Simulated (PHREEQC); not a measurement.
# Metal-bearing waste water: speciation

Solution (10 °C): 0.0016 mol/kgw Al2(SO4)3, 6.1e-05 mol/kgw CaCl2 and 0.0037 mol/kgw Na2SO4. Closed to the air; pH follows from the charge balance.

Equilibrium calculation in PHREEQC: ion-association model, phreeqc.dat.

Problem. Give the saturation index SI = log(IAP/K) of Gibbsite (Al(OH)3), Gypsum (CaSO4:2H2O), Al(OH)3(a) (Al(OH)3), before anything precipitates. Which could form?

Solution. Gibbsite +0.82; Gypsum -2.44; Al(OH)3(a) -2.02. Supersaturated: Gibbsite. (pH 4.48.)

At this temperature some constants are extrapolated from 25 °C, and those without enthalpy data are left unchanged.

A positive SI says that a solid can form, not how fast.
